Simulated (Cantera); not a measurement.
Predominance diagram of Fe at 652 °C against the partial pressures of O2 and H2O (log10, bar). Cantera with NASA thermochemical tables; ideal gases at 1 bar, condensed phases pure. Candidates: Fe(α), FeO(s), Fe(OH)2(s), Fe(OH)3(s), Fe2O3(s), Fe3O4(s). Only these pure phases compete in this equilibrium. FeO: taken at fixed stoichiometry.

```
log p(H2O) \ log p(O2)
        columns: -46, -42.9, -39.9, -36.8, -33.7, -30.7, -27.6, -24.5, -21.5, -18.4, -15.3, -12.3, -9.2, -6.1, -3.1, 0
      0  A A A A A A A A B C C D D D D D
   -2.4  A A A A A A E E B C C D D D D D
   -4.9  A A A A E E E E B C C D D D D D
   -7.3  A A A E E E E E B C C D D D D D
   -9.8  A E E E E E E E B C C D D D D D
  -12.2  E E E E E E E E B C C D D D D D
  -14.7  E E E E E E E E B C C D D D D D
  -17.1  E E E E E E E E B C C D D D D D
  -19.6  E E E E E E E E B C C D D D D D
    -22  E E E E E E E E B C C D D D D D
```

A: out of reach (another gas would pass 10 bar, or a non-metal would condense); B: FeO(s); C: Fe3O4(s); D: Fe2O3(s); E: Fe(α).
